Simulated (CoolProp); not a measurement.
A single-stage vapour-compression cycle with the fluid: evaporating at 289.15 K (dew point), condensing at 329.15 K (bubble point), superheat 10 K, subcooling 5 K, compressor efficiency 0.85, no pressure losses. The same conditions are run with several fluids, on thermodynamics alone (safety and materials aside).

The numbers come from the reference Helmholtz-energy equation of state of each fluid (diethyl ether: Thol 2014; ammonia: Gao 2020; propyne: Polt 1992; R113: Marx 1992; c-C4F8 (RC318): Platzer 1990; isobutene: Lemmon 2005) in CoolProp. The equations of Platzer and Polt are older, rougher fits.

```tsv
fluid	cooling COP	pressure ratio	discharge temperature (K)	refrigerating effect (kJ/kg)	volumetric capacity (kJ/m³)
diethyl ether	5.48	4.11	336.2	308	470
ammonia	5.17	3.15	399.1	1060	5960
propyne	5.37	2.95	356.7	410	3200
R113	5.52	4.28	336.2	128	304
c-C4F8 (RC318)	4.87	3.27	329.1	76.4	1530
isobutene	5.35	3.08	340.7	300	1670
```

The compression ends wet for: c-C4F8 (RC318).
